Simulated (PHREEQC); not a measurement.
PHREEQC input (ion-association model, phreeqc.dat):

```
SOLUTION 1
  temp 63
  units mmol/kgw
  pH 7 charge
  S(-2) 35
  Cl 2.6
  Zn 1.3
END
```

Output (species under 1e-08 mol/kgw left out):

```
Initial solution 1.

-----------------------------Solution composition------------------------------

	Elements           Molality       Moles

	Cl                2.600e-03   2.600e-03
	S(-2)             3.500e-02   3.500e-02
	Zn                1.300e-03   1.300e-03

----------------------------Description of solution----------------------------

                                       pH  =   2.609      Charge balance
                                       pe  =   4.000
    Specific Conductance (µS/cm,  63°C)  = 2124
                        Density (g/cm³)  =   0.98176
                               Volume (L)  =   1.01998
                        Activity of water  =   0.999
                 Ionic strength (mol/kgw)  =   2.604e-03
                       Mass of water (kg)  =   1.000e+00
                 Total alkalinity (eq/kg)  =   1.013e-11
                       Temperature (°C)  =  63.00
                  Electrical balance (eq)  =   1.145e-15
 Percent error, 100*(Cat-|An|)/(Cat+|An|)  =   0.00
                               Iterations  =  10
                                  Total H  = 1.110824e+02
                                  Total O  = 5.550622e+01

----------------------------Distribution of species----------------------------

                                               Log       Log       Log    mole V
   Species          Molality    Activity  Molality  Activity     Gamma  cm³/mol

   H+              2.603e-03   2.462e-03    -2.584    -2.609    -0.024      0.00
   H2O             5.551e+01   9.993e-01     1.744    -0.000     0.000     18.35
Cl            2.600e-03
   Cl-             2.600e-03   2.447e-03    -2.585    -2.611    -0.026     18.01
S(-2)         3.500e-02
   H2S             3.240e-02   3.242e-02    -1.489    -1.489     0.000     37.26
   Zn(HS)2         1.300e-03   1.301e-03    -2.886    -2.886     0.000     (0)
   HS-             3.475e-06   3.269e-06    -5.459    -5.486    -0.026     21.09
   Zn(HS)3-        6.529e-08   6.146e-08    -7.185    -7.211    -0.026     (0)
Zn            1.300e-03
   Zn(HS)2         1.300e-03   1.301e-03    -2.886    -2.886     0.000     (0)
   Zn+2            1.772e-07   1.397e-07    -6.751    -6.855    -0.103    -27.57
   Zn(HS)3-        6.529e-08   6.146e-08    -7.185    -7.211    -0.026     (0)

------------------------------Saturation indices-------------------------------

  Phase               SI** log IAP   log K(336 K,   1 atm)

  H2(g)           -13.37    -16.51   -3.14  H2
  H2O(g)           -0.65     -0.00    0.65  H2O
  H2S(g)           -0.16     -8.09   -7.94  H2S
  O2(g)           -45.40    -48.48   -3.07  O2
  Sphalerite        1.20     -9.73  -10.93  ZnS
  Sulfur            7.63     11.73    4.09  S
  Zn(OH)2(e)      -13.14     -1.64   11.50  Zn(OH)2

**For a gas, SI = log10(fugacity). Fugacity = pressure * phi / 1 atm.
  For ideal gases, phi = 1.
```

Precipitation was switched off in this run. Saturation is exceeded, for instance for Sphalerite (slow to form); the values hold only as long as no solid forms. Complexes and solids missing from the database can't appear. Away from 25 °C the constants follow the database's enthalpies or fits; those with neither stay at their 25 °C values. Rows of some solids may be left out of the saturation table. The pe isn't typed and stays at its default of 4, so the indices of metals, sulfur and redox gases mean little. Solids whose constants lack an enthalpy keep their 25 °C log K in the table.
